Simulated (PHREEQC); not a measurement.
Synthetic water in mg/L, 20 °C, pH 7.62, pe 0.6: Na 75.3; K 0.776; Ca 201; Mg 36.1; Cl 127; S(6) as SO4 166; Alkalinity as HCO3 527; N(-3) as NH4 1.79; Fe(2) 27.7.

Valence states are taken as typed.

The numbers come from PHREEQC with the ion-association model, phreeqc.dat.

Question: Give the saturation index SI = log(IAP/K) of Gypsum (CaSO4:2H2O), Siderite (FeCO3), Melanterite (FeSO4:7H2O), before anything precipitates. Which could form?

Answer: Gypsum -1.15; Siderite +2.17; Melanterite -4.64. Supersaturated: Siderite. (pH 7.62.)
